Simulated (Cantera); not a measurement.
Mixture: C2H4 : O2 : N2 = 1 : 7.32 : 27.5 (molar parts), at 7500 Torr, adiabatic and at constant volume. Ignition delay is the time to a rise of 400 K.

Cantera simulation using GRI-Mech 3.0 (53 species, 325 reactions); the numbers are that mechanism's predictions, not measurements. GRI-Mech 3.0 was tuned for natural gas; its chemistry of ethylene as a main component is partial and can be far from experiment.

Q: What does this change do: pressure from 7500 Torr to 2030 Torr?

A: 
```
quantity                                                before       after
--------------------------------------------------  ----------  ----------
delay at 1050 K                                        32.9 ms     33.5 ms
delay at 1150 K                                        3.31 ms     1.70 ms
delay at 1250 K                                       0.310 ms    0.144 ms
delay at 1350 K                                        39.6 µs     44.5 µs
delay at 1450 K                                        10.9 µs     23.2 µs
apparent activation energy between 1350 and 1450 K  210 kJ/mol  110 kJ/mol
```
